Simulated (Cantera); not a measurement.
Cantera with NASA thermochemical tables; ideal gases at 1 bar, condensed phases pure. Values are per mole of reaction as written; species without (g) are pure solids or liquids, kept so even where they would boil at 1 bar.

### Question
Between 673 and 1673 K, where is each reaction favourable under standard conditions?
- 2 NaI + 2 H2O(g) = H2O2(g) + 2 Na(g) + 2 HI(g)

### Answer
- 2 NaI + 2 H2O(g) = H2O2(g) + 2 Na(g) + 2 HI(g): ΔG° is 939 kJ at 673 K and 639 kJ at 1673 K; it stays positive (K < 1). ΔH° is 1093 kJ and ΔS° 271 J/K at 1673 K.
